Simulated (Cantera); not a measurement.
Cantera run:

```python
import numpy as np
import cantera as ct

gas_names = """
    N2 O3 N2O O
""".split()
cond_names = """
    ZrO2(a) ZrO2(b) ZrO2(L) ZrN(s) ZrN(L) Zr(a) Zr(b) Zr(L)
""".split()


# ... load() reads the species with a 1 bar reference pressure and builds the phases ...
species = {s.name: s for s in load("nasa_gas.yaml", gas_names) + load("nasa_condensed.yaml", cond_names)}
# Each term lists the table entries of one substance; the one whose range holds T is used.
reactions = {
    '3 N2(g) + 6 ZrO2 = 6 ZrN + 4 O3(g)':
        [(-3, ['N2']), (-6, ['ZrO2(a)', 'ZrO2(b)', 'ZrO2(L)']), (6, ['ZrN(s)', 'ZrN(L)']), (4, ['O3'])],
    'N2O(g) + 2 Zr = O(g) + 2 ZrN':
        [(-1, ['N2O']), (-2, ['Zr(a)', 'Zr(b)', 'Zr(L)']), (1, ['O']), (2, ['ZrN(s)', 'ZrN(L)'])],
}


def pick(names, T):
    return next(species[n] for n in names if species[n].thermo.min_temp <= T <= species[n].thermo.max_temp)


results = []
for label, terms in reactions.items():
    print(label)
    print("     T/K   dH/kJ  dS/(J/K)   dG/kJ   log10 K")
    for T in [1498, 1548, 1598, 1648, 1698, 1748, 1798, 1848]:
        used = [(nu, pick(names, T)) for nu, names in terms]
        dH = sum(nu * s.thermo.h(T) for nu, s in used) / 1e6
        dS = sum(nu * s.thermo.s(T) for nu, s in used) / 1e3
        dG = dH - T * dS / 1e3
        logK = -dG * 1e6 / (ct.gas_constant * T * np.log(10))
        results.append((label, T, dH, dS, dG, logK, [s.name for _, s in used]))
        print(f"{T:8g} {dH:8.1f} {dS:8.1f} {dG:8.1f} {logK:8.2f}")
```

Output:

```
3 N2(g) + 6 ZrO2 = 6 ZrN + 4 O3(g)
     T/K   dH/kJ  dS/(J/K)   dG/kJ   log10 K
    1498   4904.6    257.7   4518.6  -157.56
    1548   4905.9    258.5   4505.7  -152.03
    1598   4907.5    259.5   4492.8  -146.85
    1648   4909.3    260.6   4479.8  -141.99
    1698   4911.4    261.9   4466.7  -137.40
    1748   4913.7    263.2   4453.6  -133.08
    1798   4916.4    264.7   4440.4  -129.00
    1848   4919.4    266.4   4427.1  -125.13
N2O(g) + 2 Zr = O(g) + 2 ZrN
     T/K   dH/kJ  dS/(J/K)   dG/kJ   log10 K
    1498   -554.5    -43.1   -489.9    17.08
    1548   -553.7    -42.6   -487.7    16.46
    1598   -553.0    -42.2   -485.6    15.87
    1648   -552.3    -41.7   -483.5    15.33
    1698   -551.5    -41.3   -481.4    14.81
    1748   -550.8    -40.9   -479.4    14.33
    1798   -550.2    -40.5   -477.4    13.87
    1848   -549.5    -40.1   -475.3    13.44
```

Cantera with NASA thermochemical tables; ideal gases at 1 bar, condensed phases pure. ZrN: taken at fixed stoichiometry. Condensed species are held in their standard states even where they would react or evaporate.
